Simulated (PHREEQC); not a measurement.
**Hard or scaling water: an equilibrium model**

Consider water at 67 °C with 1.1 mmol/kgw BaCl2, 5.8 mmol/kgw CO2 and 0.081 mmol/kgw MgSO4. Closed to the air; pH follows from the charge balance.

All values are PHREEQC results (ion-association model, wateq4f.dat), not measurements.

Each row changes one thing in this solution. This is a speciation only: nothing precipitates in the calculation.

| case | pH | SO4-2 (mol/kgw) | MgSO4 (mol/kgw) | HSO4- (mol/kgw) | MgOH+ (mol/kgw) | SI of Epsomite (MgSO4:7H2O) | SI of Brucite (Mg(OH)2) |
|---|---|---|---|---|---|---|---|
| as made | 4.27 | 6.00e-5 | 1.66e-6 | 7.30e-7 | 1.20e-10 | -6.68 | -10.07 |
| BaCl2 from 0.0011 to 0.00022 mol/kgw | 4.27 | 7.19e-5 | 2.51e-6 | 9.45e-7 | 1.32e-10 | -6.50 | -10.01 |
| CO2 left out | 6.43 | 6.05e-5 | 1.68e-6 | 5.06e-9 | 1.75e-8 | ___ | -5.75 |
| temperature from 67 to 40 °C | 4.27 | 6.04e-5 | 9.69e-7 | 3.69e-7 | 1.60e-11 | -6.50 | -11.57 |
| BaCl2 left out | 4.28 | ___ | 3.00e-6 | 1.05e-6 | 1.38e-10 | ___ | ___ |

Some entries are withheld; supply them.


- CO2 left out, SI of Epsomite (MgSO4:7H2O): -6.67
- BaCl2 left out, SO4-2 (mol/kgw): 7.69e-5
- BaCl2 left out, SI of Epsomite (MgSO4:7H2O): -6.42
- BaCl2 left out, SI of Brucite (Mg(OH)2): -9.99

Complexes and solids missing from the database can't appear. Some of these states are supersaturated (in Barite, for instance). At this temperature some constants are extrapolated from 25 °C, and those without enthalpy data are left unchanged.
